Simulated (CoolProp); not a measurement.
The fluid at 391.26 K and 3.38 MPa expands adiabatically to 0.662 MPa with isentropic efficiency 0.85. The same conditions are run with several fluids, on thermodynamics alone (safety and materials aside).

The numbers come from the reference Helmholtz-energy equation of state of each fluid (chloromethane (R40): Thol 2014; carbonyl sulfide: Lemmon 2006; R1234ze(E): Thol 2016; nitrogen: Span 2000; CH2F2 (R32): Tillner-Roth 1997) in CoolProp.

```json
[
 {"fluid": "chloromethane (R40)", "work (kJ/kg)": "?", "final temperature (K)": "?", "final phase": "two-phase, vapour fraction 0.939", "final density (kg/m³)": "16.0"},
 {"fluid": "carbonyl sulfide", "work (kJ/kg)": "54.2", "final temperature (K)": "?", "final phase": "gas", "final density (kg/m³)": "18.3"},
 {"fluid": "R1234ze(E)", "work (kJ/kg)": "?", "final temperature (K)": "?", "final phase": "gas", "final density (kg/m³)": "31.6"},
 {"fluid": "nitrogen", "work (kJ/kg)": "128", "final temperature (K)": "266.1", "final phase": "gas", "final density (kg/m³)": "8.41"},
 {"fluid": "CH2F2 (R32)", "work (kJ/kg)": "64.2", "final temperature (K)": "294.0", "final phase": "gas", "final density (kg/m³)": "?"}
]
```

Question: Some entries are withheld; supply them.

Answer: 
- chloromethane (R40), work (kJ/kg): 59.8
- chloromethane (R40), final temperature (K): 302.9
- carbonyl sulfide, final temperature (K): 286.9
- R1234ze(E), work (kJ/kg): 26.8
- R1234ze(E), final temperature (K): 327.1
- CH2F2 (R32), final density (kg/m³): 15.5
